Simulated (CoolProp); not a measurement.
The fluid at 338.73 K and 13.1 MPa flows at 4.6 m/s in a round tube of 12.7 mm bore and 0.25 µm roughness, fully developed (64/Re and Nu = 3.66 if laminar; Colebrook and Gnielinski if turbulent). The same conditions are run with several fluids, on thermodynamics alone (safety and materials aside).

The numbers come from the reference Helmholtz-energy equation of state of each fluid (ammonia: Gao 2020; isobutane: Bücker 2006; R143a: Lemmon and Jacobsen 2000; n-hexane: Thol 2019; R1234yf: Lemmon 2022) in CoolProp.

Rank ammonia, isobutane, R143a, n-hexane, R1234yf by Reynolds number, highest first.

R143a (519000), R1234yf (473000), ammonia (330000), isobutane (241000), n-hexane (155000)

```csv
fluid,Darcy friction factor,pressure drop (Pa/m),heat-transfer coefficient (W/(m² K)),mass flow (kg/h)
ammonia,0.0144,6620,21200,1160
isobutane,0.0153,6740,6550,1110
R143a,0.0134,9850,7840,1860
n-hexane,0.0166,8770,6860,1330
R1234yf,0.0136,11800,7390,2190
```

Transport values come from each fluid's own correlations; those of R143a, R1234yf are estimates that may be off by 10 % or more.
